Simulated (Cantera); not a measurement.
# Reactions in the system H-Li-O

Source: NASA polynomial tables (part measured, part estimated), evaluated in Cantera. Values are per mole of reaction as written; species without (g) are pure solids or liquids, kept so even where they would boil at 1 bar.

2 Li + 2 H2O(g) → H2(g) + 2 LiOH

| T (K) | ΔH° (kJ) | ΔS° (J/K) | ΔG° (kJ) | log10 K | condensed phases |
|---|---|---|---|---|---|
| 300 | -486.2 | -219.3 | -420.4 | 73.20 | Li(s), LiOH(s) |
| 1448 | -394.2 | -110.7 | -233.9 | 8.44 | Li(l), LiOH(l) |
| 1498 | -391.5 | -108.9 | -228.4 | 7.96 | Li(l), LiOH(l) |
| 1548 | -388.9 | -107.1 | -223.0 | 7.52 | Li(l), LiOH(l) |
| 1598 | -386.3 | -105.5 | -217.7 | 7.12 | Li(l), LiOH(l) |
| 1648 | -383.8 | -103.9 | -212.4 | 6.73 | Li(l), LiOH(l) |
| 1698 | -381.3 | -102.5 | -207.3 | 6.38 | Li(l), LiOH(l) |
| 1748 | -378.9 | -101.1 | -202.2 | 6.04 | Li(l), LiOH(l) |
| 1798 | -376.5 | -99.7 | -197.2 | 5.73 | Li(l), LiOH(l) |

4 OH(g) + 2 Li2O → O2(g) + 4 LiOH

```
T (K)  ΔH° (kJ)  ΔS° (J/K)  ΔG° (kJ)  log10 K  condensed phases
-----  --------  ---------  --------  -------  ----------------
300      -899.8     -433.9    -769.6   133.99  Li2O(s), LiOH(s)
1448     -745.9     -241.8    -395.8    14.28  Li2O(s), LiOH(l)
1498     -742.9     -239.8    -383.7    13.38  Li2O(s), LiOH(l)
1548     -739.9     -237.8    -371.8    12.54  Li2O(s), LiOH(l)
1598     -737.0     -236.0    -359.9    11.77  Li2O(s), LiOH(l)
1648     -734.2     -234.3    -348.2    11.04  Li2O(s), LiOH(l)
1698     -731.5     -232.6    -336.5    10.35  Li2O(s), LiOH(l)
1748     -728.9     -231.1    -324.9     9.71  Li2O(s), LiOH(l)
1798     -726.3     -229.7    -313.4     9.10  Li2O(s), LiOH(l)
```

Li2O + H(g) → 2 Li(g) + OH(g)

| T (K) | ΔH° (kJ) | ΔS° (J/K) | ΔG° (kJ) | log10 K |
|---|---|---|---|---|
| 300 | 738.6 | 308.6 | 646.1 | -112.48 |
| 1448 | 704.3 | 269.4 | 314.2 | -11.33 |
| 1498 | 702.2 | 268.0 | 300.8 | -10.49 |
| 1548 | 700.0 | 266.5 | 287.4 | -9.70 |
| 1598 | 697.9 | 265.2 | 274.1 | -8.96 |
| 1648 | 695.7 | 263.8 | 260.9 | -8.27 |
| 1698 | 693.5 | 262.5 | 247.7 | -7.62 |
| 1748 | 691.3 | 261.2 | 234.7 | -7.01 |
| 1798 | 689.1 | 260.0 | 221.6 | -6.44 |
